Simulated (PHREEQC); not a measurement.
0.13 mol of Pyrite (FeS2) reacts with 1 kg of water at 25 °C by the database's rate law, with log area 1.2 (m² per mol), exponents 0.67, 0.5 (O2) and -0.11 (H+). Oxygen alone is held at its pressure in air (log pO2 = -0.68). The system is closed to CO2. The run lets Fe(OH)3(a) precipitate or redissolve, and no other solid.

Computed with PHREEQC (ion-association model, phreeqc.dat).

```
time (s)    pH  dissolved Fe (mol/kgw)  dissolved S (mol/kgw)
--------  ----  ----------------------  ---------------------
1880000   2.93                0.000915                0.00183
3750000   2.75                 0.00174                0.00348
5620000   2.64                 0.00253                0.00506
7500000   2.55                 0.00329                0.00659
1.12e7    2.44                 0.00478                0.00955
1.31e7    2.39                 0.00550                 0.0110
1.50e7    2.35                 0.00621                 0.0124
1.69e7    2.32                 0.00691                 0.0138
1.88e7    2.28                 0.00760                 0.0152
2.06e7    2.26                 0.00829                 0.0166
2.44e7    2.21                 0.00964                 0.0193
2.62e7    2.19                  0.0103                 0.0206
2.81e7    2.17                  0.0110                 0.0219
3.00e7    2.15                  0.0116                 0.0232
```
